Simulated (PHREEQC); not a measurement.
PHREEQC input (ion-association model, phreeqc.dat):

```
SOLUTION 1
  temp 25
  units mol/kgw
  pH 7 charge
  Br 0.0064
  N(-3) 0.0064
  Cl 0.0013
  Na 0.0013
  C(4) 0.00051
  Li 0.00102
  S(6) 0.14
END
```

Output (species under 1e-08 mol/kgw left out):

```
Initial solution 1.

-----------------------------Solution composition------------------------------

	Elements           Molality       Moles

	Br                6.400e-03   6.400e-03
	C(4)              5.100e-04   5.100e-04
	Cl                1.300e-03   1.300e-03
	Li                1.020e-03   1.020e-03
	N(-3)             6.400e-03   6.400e-03
	Na                1.300e-03   1.300e-03
	S(6)              1.400e-01   1.400e-01

----------------------------Description of solution----------------------------

                                       pH  =   0.886      Charge balance
                                       pe  =   4.000
    Specific Conductance (µS/cm,  25°C)  = 52809
                        Density (g/cm³)  =   1.00602
                               Volume (L)  =   1.00839
                        Activity of water  =   0.995
                 Ionic strength (mol/kgw)  =   1.942e-01
                       Mass of water (kg)  =   1.000e+00
                 Total alkalinity (eq/kg)  =  -2.790e-01
                       Total CO2 (mol/kg)  =   5.100e-04
                       Temperature (°C)  =  25.00
                  Electrical balance (eq)  =  -1.874e-16
 Percent error, 100*(Cat-|An|)/(Cat+|An|)  =  -0.00
                               Iterations  =  10
                                  Total H  = 1.113170e+02
                                  Total O  = 5.606724e+01

----------------------------Distribution of species----------------------------

                                               Log       Log       Log    mole V
   Species          Molality    Activity  Molality  Activity     Gamma  cm³/mol

   H+              1.628e-01   1.300e-01    -0.788    -0.886    -0.098      0.00
   H2O             5.551e+01   9.946e-01     1.744    -0.002     0.000     18.07
Br            6.400e-03
   Br-             6.400e-03   4.461e-03    -2.194    -2.351    -0.157     24.93
C(4)          5.100e-04
   CO2             5.100e-04   5.333e-04    -3.292    -3.273     0.019     34.43
Cl            1.300e-03
   Cl-             1.300e-03   9.331e-04    -2.886    -3.030    -0.144     18.45
Li            1.020e-03
   Li+             9.896e-04   7.502e-04    -3.005    -3.125    -0.120     -1.03
   LiSO4-          3.039e-05   2.251e-05    -4.517    -4.648    -0.130     (0)
N(-3)         6.400e-03
   NH4+            5.921e-03   4.049e-03    -2.228    -2.393    -0.165     18.25
   NH4SO4-         4.794e-04   3.585e-04    -3.319    -3.446    -0.126     38.47
Na            1.300e-03
   Na+             1.257e-03   9.415e-04    -2.901    -3.026    -0.125     -0.94
   NaSO4-          4.336e-05   3.243e-05    -4.363    -4.489    -0.126     17.49
S(6)          1.400e-01
   HSO4-           1.162e-01   8.688e-02    -0.935    -1.061    -0.126     40.65
   SO4-2           2.325e-02   6.873e-03    -1.634    -2.163    -0.529     16.06
   NH4SO4-         4.794e-04   3.585e-04    -3.319    -3.446    -0.126     38.47
   NaSO4-          4.336e-05   3.243e-05    -4.363    -4.489    -0.126     17.49
   LiSO4-          3.039e-05   2.251e-05    -4.517    -4.648    -0.130     (0)

------------------------------Saturation indices-------------------------------

  Phase               SI** log IAP   log K(298 K,   1 atm)

  CO2(g)           -1.80     -3.27   -1.47  CO2
  H2(g)            -9.82    -12.92   -3.10  H2
  H2O(g)           -1.51     -0.00    1.50  H2O
  Halite           -7.63     -6.06    1.57  NaCl
  NH3(g)          -12.55    -10.75    1.80  NH3
  O2(g)           -63.65    -66.54   -2.89  O2

**For a gas, SI = log10(fugacity). Fugacity = pressure * phi / 1 atm.
  For ideal gases, phi = 1.
```

No solid was allowed to form. Complexes and solids missing from the database can't appear. Rows of some solids may be left out of the saturation table. The pe isn't typed and stays at its default of 4, so the indices of metals, sulfur and redox gases mean little.
